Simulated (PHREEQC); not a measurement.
PHREEQC input (ion-association model, wateq4f.dat):

```
SOLUTION 1
  temp 25
  units mmol/kgw
  pH 7 charge
  S(6) 21.8
  Ag 38
  Cl 0.67
  Na 6.27
END
```

Output (species under 1e-10 mol/kgw left out):

```
Initial solution 1.

-----------------------------Solution composition------------------------------

	Elements           Molality       Moles

	Ag                3.800e-02   3.800e-02
	Cl                6.700e-04   6.700e-04
	Na                6.270e-03   6.270e-03
	S(6)              2.180e-02   2.180e-02

----------------------------Description of solution----------------------------

                                       pH  =   6.865      Charge balance
                                       pe  =   4.000
                        Activity of water  =   0.999
                 Ionic strength (mol/kgw)  =   5.541e-02
                       Mass of water (kg)  =   1.000e+00
                 Total alkalinity (eq/kg)  =  -5.826e-18
                       Temperature (°C)  =  25.00
                  Electrical balance (eq)  =  -9.388e-15
 Percent error, 100*(Cat-|An|)/(Cat+|An|)  =  -0.00
                               Iterations  =   6
                                  Total H  = 1.110124e+02
                                  Total O  = 5.559342e+01

----------------------------Distribution of species----------------------------

                                               Log       Log       Log    mole V
   Species          Molality    Activity  Molality  Activity     Gamma  cm³/mol

   H+              1.606e-07   1.364e-07    -6.794    -6.865    -0.071      0.00
   OH-             9.113e-08   7.331e-08    -7.040    -7.135    -0.094     (0)
   H2O             5.551e+01   9.990e-01     1.744    -0.000     0.000     18.07
Ag            3.800e-02
   Ag+             3.257e-02   2.655e-02    -1.487    -1.576    -0.089     (0)
   AgSO4-          4.780e-03   3.897e-03    -2.321    -2.409    -0.089     (0)
   AgCl            6.513e-04   6.596e-04    -3.186    -3.181     0.006     (0)
   AgCl2-          1.080e-06   8.801e-07    -5.967    -6.055    -0.089     (0)
   AgOH            1.920e-07   1.944e-07    -6.717    -6.711     0.006     (0)
Cl            6.700e-04
   AgCl            6.513e-04   6.596e-04    -3.186    -3.181     0.006     (0)
   Cl-             1.655e-05   1.334e-05    -4.781    -4.875    -0.094     (0)
   AgCl2-          1.080e-06   8.801e-07    -5.967    -6.055    -0.089     (0)
Na            6.270e-03
   Na+             6.044e-03   4.940e-03    -2.219    -2.306    -0.088     (0)
   NaSO4-          2.265e-04   1.864e-04    -3.645    -3.730    -0.085     (0)
S(6)          2.180e-02
   SO4-2           1.679e-02   7.527e-03    -1.775    -2.123    -0.349     (0)
   AgSO4-          4.780e-03   3.897e-03    -2.321    -2.409    -0.089     (0)
   NaSO4-          2.265e-04   1.864e-04    -3.645    -3.730    -0.085     (0)
   HSO4-           1.225e-07   9.982e-08    -6.912    -7.001    -0.089     (0)

------------------------------Saturation indices-------------------------------

  Phase               SI** log IAP   log K(298 K,   1 atm)

  Ag2O             -2.00     10.58   12.58  Ag2O
  AgMetal           7.93     -5.58  -13.51  Ag
  Cerargyrite       3.30     -6.45   -9.75  AgCl
  H2(g)           -21.73    -24.88   -3.15  H2
  H2O(g)           -1.51     -0.00    1.51  H2O
  Halite           -8.76     -7.18    1.58  NaCl
  Mirabilite       -5.63     -6.74   -1.11  Na2SO4:10H2O
  O2(g)           -39.73    -42.62   -2.89  O2
  Thenardite       -6.56     -6.74   -0.18  Na2SO4

**For a gas, SI = log10(fugacity). Fugacity = pressure * phi / 1 atm.
  For ideal gases, phi = 1.
```

No solid was allowed to form. Examples of supersaturated solids here: Cerargyrite. Others may be too. Rows of some solids may be left out of the saturation table. The pe isn't typed and stays at its default of 4, so the indices of metals, sulfur and redox gases mean little.
